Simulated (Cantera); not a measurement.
Standard-state values (1 bar) from the NASA 1993 polynomials, evaluated with Cantera. Values are per mole of reaction as written; species without (g) are pure solids or liquids, kept so even where they would boil at 1 bar. VN, VO: taken at fixed stoichiometry.

N₂(g) + 4 V₂O₄ → 4 V₂O₃ + 2 NO₂(g)

| T (K) | ΔH° (kJ) | ΔS° (J/K) | ΔG° (kJ) | log10 K |
|---|---|---|---|---|
| 1598 | (withheld) | (withheld) | (withheld) | (withheld) |
| 1623 | 849.4 | 136.6 | 627.6 | -20.20 |
| 1648 | 849.6 | 136.8 | 624.2 | -19.78 |
| 1673 | 850.0 | 137.0 | 620.8 | -19.38 |
| 1698 | (withheld) | (withheld) | (withheld) | (withheld) |

Problem. Complete the blanks.

Solution. 
- 1598, ΔH° (kJ): 849.1
- 1598, ΔS° (J/K): 136.5
- 1598, ΔG° (kJ): 631.0
- 1598, log10 K: -20.63
- 1698, ΔH° (kJ): 850.3
- 1698, ΔS° (J/K): 137.2
- 1698, ΔG° (kJ): 617.4
- 1698, log10 K: -18.99
